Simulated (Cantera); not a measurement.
# Reactions in the system C-Cl-Pb

Cantera with NASA thermochemical tables; ideal gases at 1 bar, condensed phases pure. Values are per mole of reaction as written; species without (g) are pure solids or liquids, kept so even where they would boil at 1 bar.

C + 2 PbCl₂ = CCl₄(g) + 2 Pb(g)

```
T (K)  ΔH° (kJ)  ΔS° (J/K)  ΔG° (kJ)  log10 K       condensed phases
-----  --------  ---------  --------  -------  ---------------------
300      1013.4      382.9     898.5  -156.44  C(graphite), PbCl₂(s)
850       940.8      275.9     706.3   -43.40  C(graphite), PbCl₂(l)
900       935.9      270.2     692.6   -40.20  C(graphite), PbCl₂(l)
950       930.9      264.9     679.3   -37.35  C(graphite), PbCl₂(l)
1000      926.0      259.9     666.1   -34.79  C(graphite), PbCl₂(l)
1050      921.1      255.1     653.3   -32.50  C(graphite), PbCl₂(l)
```
